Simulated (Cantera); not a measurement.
A freely propagating, adiabatic, planar premixed flame of C2H4 : O2 : N2 = 1 : 2 : 8.4 (molar parts), equivalence ratio 1.5, unburnt at 375 K and 368 Torr; mixture-averaged transport, grid criteria slope 0.08 and curve 0.16, no radiation.

Computed with Cantera and GRI-Mech 3.0 (53 species, 325 reactions). GRI-Mech 3.0 was tuned for natural gas; its chemistry of ethylene as a main component is partial and can be far from experiment. Burning velocities carry a grid error of a few per cent, more on coarse grids.

x: mole fraction of selected species; z is measured from the peak of heat release.

```json
[
 {"z (mm)": "-1.66", "T (K)": "375", "u (m/s)": "0.950", "x C2H4": "0.0877", "x O2": "0.175", "x C2H6": "<1e-8", "x CH2O": "[?]", "x CH2": "<1e-8", "x CO": "7.97e-7"},
 {"z (mm)": "-1.11", "T (K)": "375", "u (m/s)": "0.952", "x C2H4": "0.0875", "x O2": "0.175", "x C2H6": "3.17e-8", "x CH2O": "[?]", "x CH2": "<1e-8", "x CO": "1.42e-5"},
 {"z (mm)": "-0.831", "T (K)": "377", "u (m/s)": "0.960", "x C2H4": "0.0873", "x O2": "0.174", "x C2H6": "2.80e-7", "x CH2O": "[?]", "x CH2": "<1e-8", "x CO": "8.85e-5"},
 {"z (mm)": "-0.554", "T (K)": "399", "u (m/s)": "1.02", "x C2H4": "0.0863", "x O2": "0.172", "x C2H6": "5.45e-6", "x CH2O": "[?]", "x CH2": "<1e-8", "x CO": "0.000966"},
 {"z (mm)": "-0.277", "T (K)": "695", "u (m/s)": "1.82", "x C2H4": "0.0745", "x O2": "0.148", "x C2H6": "0.000231", "x CH2O": "[?]", "x CH2": "2.61e-7", "x CO": "0.0167"},
 {"z (mm)": "-0.138", "T (K)": "1100", "u (m/s)": "2.95", "x C2H4": "0.0516", "x O2": "0.110", "x C2H6": "0.000472", "x CH2O": "[?]", "x CH2": "8.08e-6", "x CO": "0.0456"},
 {"z (mm)": "0", "T (K)": "1489", "u (m/s)": "4.08", "x C2H4": "0.0237", "x O2": "0.0675", "x C2H6": "0.000205", "x CH2O": "[?]", "x CH2": "4.71e-5", "x CO": "0.0817"},
 {"z (mm)": "0.138", "T (K)": "1753", "u (m/s)": "4.88", "x C2H4": "0.00630", "x O2": "0.0363", "x C2H6": "2.94e-5", "x CH2O": "[?]", "x CH2": "0.000108", "x CO": "0.108"},
 {"z (mm)": "0.277", "T (K)": "1904", "u (m/s)": "5.33", "x C2H4": "0.000980", "x O2": "0.0179", "x C2H6": "2.30e-6", "x CH2O": "[?]", "x CH2": "9.98e-5", "x CO": "0.119"},
 {"z (mm)": "0.554", "T (K)": "2011", "u (m/s)": "5.62", "x C2H4": "1.03e-5", "x O2": "0.00415", "x C2H6": "2.16e-8", "x CH2O": "[?]", "x CH2": "2.21e-5", "x CO": "0.121"},
 {"z (mm)": "1.11", "T (K)": "2040", "u (m/s)": "5.68", "x C2H4": "<1e-8", "x O2": "0.000581", "x C2H6": "<1e-8", "x CH2O": "[?]", "x CH2": "6.82e-7", "x CO": "0.114"},
 {"z (mm)": "2.22", "T (K)": "2051", "u (m/s)": "5.70", "x C2H4": "<1e-8", "x O2": "0.000332", "x C2H6": "<1e-8", "x CH2O": "<1e-8", "x CH2": "<1e-8", "x CO": "0.111"},
 {"z (mm)": "4.43", "T (K)": "2062", "u (m/s)": "5.73", "x C2H4": "<1e-8", "x O2": "0.000258", "x C2H6": "<1e-8", "x CH2O": "<1e-8", "x CH2": "<1e-8", "x CO": "0.111"}
]
```

Q: What belongs in the gaps?

A: 
- -1.66, x CH2O: 1.34e-8
- -1.11, x CH2O: 3.52e-7
- -0.831, x CH2O: 2.84e-6
- -0.554, x CH2O: 4.57e-5
- -0.277, x CH2O: 0.00118
- -0.138, x CH2O: 0.00216
- 0, x CH2O: 0.00124
- 0.138, x CH2O: 0.000408
- 0.277, x CH2O: 0.000157
- 0.554, x CH2O: 2.39e-5
- 1.11, x CH2O: 6.35e-7
